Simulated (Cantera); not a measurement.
Cantera with NASA thermochemical tables; ideal gases at 1 bar, condensed phases pure. Values are per mole of reaction as written; species without (g) are pure solids or liquids, kept so even where they would boil at 1 bar. NbO: taken at fixed stoichiometry.

Question: Between 623 and 2623 K, where is each reaction favourable under standard conditions?
- 0.8 Nb + O₂(g) → 0.4 Nb₂O₅
- Nb + O₂(g) → NbO₂
- 2 Ba + O₂(g) → 2 BaO

Answer: 
- 0.8 Nb + O₂(g) → 0.4 Nb₂O₅: ΔG° is -649 kJ at 623 K and -347 kJ at 2623 K; it stays negative (K > 1). ΔH° is -676 kJ and ΔS° -125 J/K at 2623 K.
- Nb + O₂(g) → NbO₂: ΔG° is -679 kJ at 623 K and -376 kJ at 2623 K; it stays negative (K > 1). ΔH° is -661 kJ and ΔS° -109 J/K at 2623 K.
- 2 Ba + O₂(g) → 2 BaO: ΔG° is -982 kJ at 623 K and -624 kJ at 2623 K; it stays negative (K > 1). ΔH° is -977 kJ and ΔS° -135 J/K at 2623 K.
